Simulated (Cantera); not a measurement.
A perfectly stirred reactor is fed with 1.94 % C₂H₄, 1.26 % O₂, 96.8 % N₂, equivalence ratio 4.6, at 3750 Torr; it is held at 950 K, and followed from long to short residence time.

Computed with Cantera and GRI-Mech 3.0 (53 species, 325 reactions). GRI-Mech 3.0 was tuned for natural gas; its chemistry of ethylene as a main component is partial and can be far from experiment. GRI-Mech 3.0 stops at C3 and has no aromatics, soot or wall deposition, so with more carbon than oxygen in the feed, carbon stays in small species such as C2H2 where larger ones or solid carbon would form.

x: mole fraction; the columns are a selection and need not sum to one.

```csv
τ (s),x C₂H₄,x O₂,x NO,x C₂H₂,x C₂H₆,x CH₄
0.45,0.0105,0.000399,<1e-12,0.000122,0.000430,0.00113
0.19,0.0110,0.000618,<1e-12,0.000106,0.000360,0.000791
0.078,0.0115,(withheld),<1e-12,(withheld),(withheld),(withheld)
0.032,0.0123,0.00169,1.21e-12,8.28e-5,0.000208,0.000322
0.014,0.0141,0.00391,<1e-12,6.86e-5,7.16e-5,0.000121
0.0056,0.0180,0.0103,<1e-12,2.17e-5,4.85e-6,1.97e-5
0.0023,0.0194,0.0126,<1e-12,6.59e-11,<1e-12,<1e-12
0.00098,0.0194,0.0126,<1e-12,2.81e-11,<1e-12,<1e-12
0.00041,0.0194,0.0126,<1e-12,1.18e-11,<1e-12,<1e-12
```

Question: Complete the blanks.

Answer: 
- 0.078, x O₂: 0.000989
- 0.078, x C₂H₂: 9.28e-5
- 0.078, x C₂H₆: 0.000291
- 0.078, x CH₄: 0.000531
